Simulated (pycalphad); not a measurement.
Computed with pycalphad from the COST 507 light-alloy database (1999), at 1 atm. These are 1990s assessments: newer ones move some temperatures and phases. Amounts are mole fractions of atoms. Kinetics are ignored, which matters at the lower temperatures.

Task: Give the equilibrium state of Si-96.2V (at.%) at 550 K.

Result: BCC_A2, fraction 0.847, with >99.99 V at.%; SIV3, fraction 0.153, with 75.2 V at.%.

Task: Give the equilibrium state of Si-96.2V (at.%) at 2150 K.

Result: BCC_A2, fraction 0.743, with 96.5 V at.%; LIQUID, fraction 0.257, with 95.3 V at.%.

Database names, with the compositions (at.%) that they take in these runs: SIV3: V 75-80 Si 20-25. BCC_A2 is bcc.
